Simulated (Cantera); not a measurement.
Dilute partial oxidation

An isothermal, constant-pressure homogeneous reactor starts with 1.24 % C2H6, 3.34 % O2, 95.4 % N2, equivalence ratio 1.3, at 1500 K and 101000 Pa.

Detailed kinetics in Cantera: GRI-Mech 3.0 (53 species, 325 reactions). The temperature is held fixed by assumption; the heat of reaction is taken as removed at once.

| t (s) | x C2H6 | x O2 | x NO | x C2H4 | x CH2 |
|---|---|---|---|---|---|
| 2.00e-6 | 0.0124 | 0.0334 | <1e-12 | 1.16e-7 | 9.98e-11 |
| 1.62e-5 | 0.0122 | 0.0334 | <1e-12 | 4.87e-5 | 3.36e-8 |
| 0.000131 | 0.00321 | 0.0289 | 1.33e-8 | 0.00566 | 3.83e-6 |
| 0.00106 | <1e-12 | 0.000384 | 1.11e-5 | <1e-12 | <1e-12 |
| 0.00861 | <1e-12 | 3.94e-6 | 1.19e-5 | <1e-12 | <1e-12 |
| 0.0697 | <1e-12 | 4.35e-8 | 1.11e-5 | <1e-12 | <1e-12 |
| 0.565 | <1e-12 | 4.95e-10 | 8.79e-6 | <1e-12 | <1e-12 |
| 4.57 | <1e-12 | 5.93e-11 | 4.78e-6 | <1e-12 | <1e-12 |
| 37.0 | <1e-12 | 3.63e-11 | 1.79e-6 | <1e-12 | <1e-12 |
| 300 | <1e-12 | 3.61e-11 | 9.56e-7 | <1e-12 | <1e-12 |
x: mole fraction; the columns are a selection and need not sum to one.

Equilibrium at this temperature and pressure: C2H6 <1e-12, O2 3.62e-11, NO 1.76e-8, C2H4 <1e-12, CH2 <1e-12 (gas phase only).
